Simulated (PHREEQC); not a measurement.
Dissolve 0.0097 mol AgF and 0.00036 mol Zn(NO3)2 per kg of water at 25 °C. Closed to the air; pH follows from the charge balance.

The numbers come from PHREEQC with the ion-association model, wateq4f.dat.

Task: Give the saturation index SI = log(IAP/K) of Zincite(c) (ZnO), Zn(OH)2-e (Zn(OH)2), Zn(OH)2-a (Zn(OH)2), Ag2O (Ag2O), before anything precipitates. Which could form?

Result: Zincite(c) -1.15; Zn(OH)2-e -1.51; Zn(OH)2-a -2.46; Ag2O -3.07. All of them are undersaturated. (pH 6.82.)
